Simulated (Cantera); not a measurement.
Cantera run, input and output.

```python
import numpy as np
import cantera as ct

gas = ct.Solution("gri30.yaml")
gas.TPX = 973, 340000, {'C2H6': 0.0022, 'O2': 0.015, 'N2': 1}
inlet = ct.Reservoir(gas, clone=True)

reactor = ct.IdealGasConstPressureReactor(gas, energy="off", clone=False)
exhaust = ct.Reservoir(gas, clone=True)
tau = [3.7, 1.9, 0.99, 0.51, 0.26, 0.13, 0.069, 0.035, 0.018, 0.0094, 0.0048][0]
for a, b in ((inlet, reactor), (reactor, exhaust)):
    ct.MassFlowController(a, b, mdot=lambda t: reactor.mass / tau)
net = ct.ReactorNet([reactor])
show = ['C2H6', 'O2', 'HCN', 'H2O', 'H2']

rows = []
print(f"{'tau/s':>10s}{'T/K':>9s}" + "".join(f"{s:>11s}" for s in show))
for tau in [3.7, 1.9, 0.99, 0.51, 0.26, 0.13, 0.069, 0.035, 0.018, 0.0094, 0.0048]:
    net.initial_time = 0.0
    net.advance(30 * tau)
    before = gas.X
    net.advance(40 * tau)
    drift = np.max(np.abs(gas.X - before) / (gas.X + 1e-9))
    rows.append([gas.T, *gas[show].X, drift])
    print(f"{tau:10.3e}{gas.T:9.1f}" + "".join(f"{x:11.3e}" for x in gas[show].X))
```

It prints:

```
     tau/s      T/K       C2H6         O2        HCN        H2O         H2
 3.700e+00    973.0  3.244e-05  8.136e-03  2.299e-13  6.114e-03  2.776e-05
 1.900e+00    973.0  4.986e-05  8.537e-03  2.126e-13  5.917e-03  4.710e-05
 9.900e-01    973.0  7.751e-05  9.065e-03  2.042e-13  5.618e-03  7.460e-05
 5.100e-01    973.0  1.247e-04  9.770e-03  1.800e-13  5.154e-03  1.093e-04
 2.600e-01    973.0  2.113e-04  1.070e-02  1.249e-13  4.438e-03  1.419e-04
 1.300e-01    973.0  4.045e-04  1.198e-02  4.755e-14  3.284e-03  1.475e-04
 6.900e-02    973.0  2.163e-03  1.475e-02  9.204e-25  1.165e-07  2.746e-08
 3.500e-02    973.0  2.163e-03  1.475e-02  4.085e-25  2.290e-08  7.833e-09
 1.800e-02    973.0  2.163e-03  1.475e-02  2.016e-25  6.001e-09  2.462e-09
 9.400e-03    973.0  2.163e-03  1.475e-02  9.726e-26  1.962e-09  8.430e-10
 4.800e-03    973.0  2.163e-03  1.475e-02  4.222e-26  6.824e-10  2.894e-10
```

Detailed kinetics in Cantera: GRI-Mech 3.0 (53 species, 325 reactions).
